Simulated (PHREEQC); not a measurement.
Synthetic water in mg/kgw, 40 °C, pH 6.7, pe 2.9:

```tsv
constituent	mg/kgw
Na	40
K	0.241
Ca	112
Mg	51.9
Cl	184
S(6) as SO4	47.2
Alkalinity as HCO3	349
Ba	0.803
Mn(2)	1.61
Li	0.757
N(-3) as NH4	0.711
```

Cl is adjusted to close the charge balance.
Valence states are taken as typed.

Computed with PHREEQC (ion-association model, phreeqc.dat).

```
Item                          Result
--------------------  --------------
ionic strength        0.0162 mol/kgw
specific conductance      1570 µS/cm
```

```json
[
 {"species": "HCO3-", "molality": "0.00547", "activity": "0.00483", "log γ": "-0.054"},
 {"species": "Cl-", "molality": "0.00512", "activity": "0.00449", "log γ": "-0.058"},
 {"species": "Ca+2", "molality": "0.00260", "activity": "0.00157", "log γ": "-0.218"},
 {"species": "Mg+2", "molality": "0.00197", "activity": "0.00120", "log γ": "-0.213"},
 {"species": "CO2", "molality": "0.00190", "activity": "0.00191", "log γ": "0.002"},
 {"species": "Na+", "molality": "0.00173", "activity": "0.00153", "log γ": "-0.056"},
 {"species": "SO4-2", "molality": "0.000341", "activity": "0.000205", "log γ": "-0.221"},
 {"species": "CaHCO3+", "molality": "0.000130", "activity": "0.000115", "log γ": "-0.053"},
 {"species": "Li+", "molality": "0.000109", "activity": "9.64e-5", "log γ": "-0.053"},
 {"species": "MgHCO3+", "molality": "8.46e-5", "activity": "7.42e-5", "log γ": "-0.057"},
 {"species": "MgSO4", "molality": "8.32e-5", "activity": "8.35e-5", "log γ": "0.002"},
 {"species": "CaSO4", "molality": "6.36e-5", "activity": "6.38e-5", "log γ": "0.002"},
 {"species": "NH4+", "molality": "3.91e-5", "activity": "3.40e-5", "log γ": "-0.060"},
 {"species": "Mn+2", "molality": "2.08e-5", "activity": "1.27e-5", "log γ": "-0.213"},
 {"species": "MnHCO3+", "molality": "6.21e-6", "activity": "5.47e-6", "log γ": "-0.055"},
 {"species": "K+", "molality": "6.15e-6", "activity": "5.38e-6", "log γ": "-0.058"}
]
```

No solid was allowed to form. Saturation is exceeded, for instance for Rhodochrosite, Barite; the values hold only as long as no solid forms. Constants without temperature data keep their 25 °C values here.
